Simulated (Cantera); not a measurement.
Charge: 1 mol CHF3, 0.032 mol CH4, at 3325 K and 17000 Pa.

Equilibrium computed with Cantera from the NASA thermochemical tables; the gas is ideal and each condensed phase is pure. Candidate condensed phases: C, C6H6, C7H8, C8H18; 95 gas species. Equilibrium is a limit: real reactors are often held back by kinetics, nucleation or transport.

Base state: F 0.438, HF 0.362, CF 0.0926, CF2 0.0462, C3 0.0412, H 0.00777, C 0.00484, C2 0.00447 (mole fractions); condensed: C(graphite).

Q: What changes in the equilibrium state with this change: temperature from 3325 K to 2100 K?

A: 
```
species            before    after
----------------  -------  -------
HF                  0.362    0.691
CF4               6.77e-6    0.267
CF2                0.0462   0.0307
F                   0.438  0.00761
C3                 0.0412  1.70e-9
CF                 0.0926  5.64e-5
C2                0.00447    <1e-9
C                 0.00484  1.39e-9
C(graphite), mol    0.156    0.541
```
Gases not in the tables: C2F6 and larger saturated fluorocarbons.

Q: What changes in the equilibrium state with this change: CH4 from 0.032 to 0.12 mol?

A: 
| species | before | after |
|---|---|---|
| HF | 0.362 | 0.464 |
| F | 0.438 | 0.362 |
| CF | 0.0926 | 0.0766 |
| H | 0.00777 | 0.0120 |
| CF2 | 0.0462 | 0.0316 |
| C3 | 0.0412 | 0.0412 |
| H2 | 6.77e-5 | 0.000162 |
| C2H2 (acetylene) | 9.84e-6 | 2.36e-5 |
| C(graphite), mol | 0.156 | 0.321 |
